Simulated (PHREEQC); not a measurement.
## Acid mine or pickling water: speciation

A made-up water analysis in mg/L, 40 °C, pH 2.1, pe 11.8:

```csv
constituent,mg/L
Na,122
K,68
Ca,496
Mg,496
Cl,466
S(6) as SO4,3830
Cu(2),1.36
Sr,139
Mn(2),30.1
Fe(3),145
Zn,28.4
```

Valence states are taken as typed.

Computed with PHREEQC (ion-association model, phreeqc.dat).

No solid was allowed to form.

Task: What ionic strength, charge-balance error does the model give?

Result: ionic strength 0.0959 mol/kgw; charge-balance error 9.1 %.

Task: In which forms is K present?

Result: K+ 95 %, KSO4- 4.8 % of the K.

Examples of supersaturated solids here: Celestite, Jarosite-K. Others may be too. Complexes and solids missing from the database can't appear. Away from 25 °C the constants follow the database's enthalpies or fits; those with neither stay at their 25 °C values.
